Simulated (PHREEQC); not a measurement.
Predominance of As at 10 °C: total As 0.005 mol/kgw, in an inert sodium salt; pH is set by adding NaOH or an inert acid, and the ionic strength runs from 0.11 to 0.24 mol/kgw over the map. No CO2 enters from the air. The second axis is pe, inside the stability field of water, with full redox equilibrium. Only these solids could form: Arsenolite, As_native.  Each point names the form that holds most of the As.

The numbers come from PHREEQC with the ion-association model, wateq4f.dat.

Question: At pe = 15.5, how does the predominant form change with pH (grid from 1 to 5, step 1)?

Answer: H3AsO4 (aq) at pH 1 to 2; H2AsO4- at pH 3 to 5.

Question: At pe = 3.5, how does the predominant form change with pH (grid from 1 to 13, step 1)?

Answer: H3AsO3 (aq) at pH 1 to 5; H2AsO4- at pH 6; HAsO4-2 at pH 7 to 11; AsO4-3 at pH 12 to 13.

Phases and species missing from the database can't appear, and slow reactions may keep a real system off this map. Constants without temperature data keep their 25 °C values here.
